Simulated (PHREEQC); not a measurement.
Part of a PHREEQC output (ion-association model, wateq4f.dat) (species under 1e-09 mol/kgw left out):

```
Initial solution 1.

-----------------------------Solution composition------------------------------

	Elements           Molality       Moles

	K                 2.400e-01   2.400e-01
	S(6)              2.400e-01   2.400e-01

----------------------------Description of solution----------------------------

                                       pH  =   1.161      Charge balance
                                       pe  =   4.000
                        Activity of water  =   0.991
                 Ionic strength (mol/kgw)  =   3.739e-01
                       Mass of water (kg)  =   1.000e+00
                 Total alkalinity (eq/kg)  =  -2.400e-01
                       Temperature (°C)  =  25.00
                  Electrical balance (eq)  =   3.104e-12
 Percent error, 100*(Cat-|An|)/(Cat+|An|)  =   0.00
                               Iterations  =   8
                                  Total H  = 1.112524e+02
                                  Total O  = 5.646622e+01

----------------------------Distribution of species----------------------------

                                               Log       Log       Log    mole V
   Species          Molality    Activity  Molality  Activity     Gamma  cm³/mol

   H+              8.909e-02   6.899e-02    -1.050    -1.161    -0.111      0.00
   H2O             5.551e+01   9.907e-01     1.744    -0.004     0.000     18.07
K             2.400e-01
   K+              2.179e-01   1.448e-01    -0.662    -0.839    -0.178     (0)
   KSO4-           2.215e-02   1.569e-02    -1.655    -1.804    -0.150     (0)
S(6)          2.400e-01
   HSO4-           1.509e-01   1.035e-01    -0.821    -0.985    -0.164     (0)
   SO4-2           6.694e-02   1.543e-02    -1.174    -1.812    -0.637     (0)
   KSO4-           2.215e-02   1.569e-02    -1.655    -1.804    -0.150     (0)

------------------------------Saturation indices-------------------------------

  Phase               SI** log IAP   log K(298 K,   1 atm)

  H2(g)           -10.32    -13.47   -3.15  H2
  H2O(g)           -1.51     -0.00    1.51  H2O
  O2(g)           -62.55    -65.44   -2.89  O2

**For a gas, SI = log10(fugacity). Fugacity = pressure * phi / 1 atm.
  For ideal gases, phi = 1.
```

Task: What share of the K does its main species hold, and what mean charge does dissolved K carry?

Result: K+ holds 91 % of the K; over all its species the charge per K is 0.82.

No solid was allowed to form. Species that the database lacks are ignored. Rows of some solids may be left out of the saturation table. The pe isn't typed and stays at its default of 4, so the indices of metals, sulfur and redox gases mean little.
